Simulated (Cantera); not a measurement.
Cantera run:

```python
import numpy as np
import cantera as ct

gas_names = """
    F FO FO2 F2 F2O FS2F,fluorodisu H HF HOF HO2 HSO3F H2 H2F2 H2O H2O2 H2S H2SO4 H3F3 H4F4 H5F5 H6F6
    H7F7 O OH O2 O3 S SF SF2 SF3 SF4 SF5 SF6 SH SO SOF2 SO2 SO2F2 SO3 S2 S2F2,thiothiony S2O S8
""".split()
cond_names = """
    H2O(s) H2O(L) H2SO4(L) S(cr1) S(cr2) S(L)
""".split()


# ... load() reads the species with a 1 bar reference pressure and builds the phases ...
atoms = {
    'SF6': {'S': 1, 'F': 6},
    'H2O': {'H': 2, 'O': 1},
}
top_T = {}  # K; cautious upper limits of use, not melting points


# ... equilibrate(T, P, feed) seeds the gas with the atoms and calls Mixture.equilibrate('TP', solver="vcs", rtol=1e-11, max_steps=5000) ...
results = []
feed = {'SF6': 1, 'H2O': 0.24}  # mol
P = 97  # Pa
for T in [1848, 1923, 1998, 2073, 2148, 2223, 2298, 2373, 2448, 2523, 2598, 2673, 2748]:
    mix = equilibrate(T, P, feed)
    results.append((T, P, feed, dict(zip(mix.species_names, mix.species_moles))))

top = {s: max(r[3][s] / sum(r[3][g] for g in gas_names) for r in results) for s in gas_names}
cols = sorted((s for s in top if top[s] > 0.001), key=lambda s: -top[s])[:9]
seen = [c for c in cond_names if any(r[3].get(c, 0) > 1e-12 for r in results)]
print("log10 of partial pressures in bar; condensed amounts in mol")
print(f"{'T/K':>10s}" + "".join(f"{s[:9]:>10s}" for s in cols + seen))
for T, P, feed, n in results:
    ng = sum(n[g] for g in gas_names)
    print(f"{T:10.4g}" + "".join(f"{np.log10(max(n[s] / ng * P / 1e5, 1e-99)):10.3f}" for s in cols)
          + "".join(f"{n.get(c, 0):10.4g}" for c in seen))
```

It prints:

```
log10 of partial pressures in bar; condensed amounts in mol
       T/K         F       SF2         S        HF        S2        SO        SF         O       SO2
      1848    -3.148    -3.915    -5.698    -4.066    -5.466    -5.056    -4.830    -7.979    -4.837
      1923    -3.130    -4.137    -5.132    -4.098    -4.814    -4.812    -4.635    -7.715    -4.942
      1998    -3.114    -4.520    -4.785    -4.129    -4.563    -4.696    -4.631    -7.403    -5.082
      2073    -3.107    -4.982    -4.553    -4.146    -4.511    -4.634    -4.726    -7.069    -5.213
      2148    -3.106    -5.465    -4.380    -4.156    -4.549    -4.596    -4.863    -6.735    -5.331
      2223    -3.108    -5.949    -4.247    -4.162    -4.640    -4.574    -5.022    -6.408    -5.438
      2298    -3.110    -6.429    -4.147    -4.167    -4.775    -4.563    -5.196    -6.089    -5.536
      2373    -3.113    -6.901    -4.076    -4.171    -4.946    -4.565    -5.382    -5.778    -5.627
      2448    -3.115    -7.362    -4.026    -4.175    -5.141    -4.581    -5.574    -5.484    -5.724
      2523    -3.117    -7.807    -3.990    -4.178    -5.347    -4.618    -5.766    -5.218    -5.850
      2598    -3.120    -8.232    -3.961    -4.182    -5.551    -4.685    -5.952    -4.995    -6.027
      2673    -3.122    -8.637    -3.937    -4.188    -5.749    -4.790    -6.131    -4.822    -6.273
      2748    -3.125    -9.022    -3.917    -4.196    -5.942    -4.933    -6.303    -4.700    -6.591
```

Method: chemical equilibrium by Gibbs-energy minimisation in Cantera with the NASA 1993 tables (ideal gas, pure condensed phases). The tables' values for SOF2, S2F2 (SSF2), SF3, FS2F (FSSF) are old estimates; treat these amounts as uncertain.
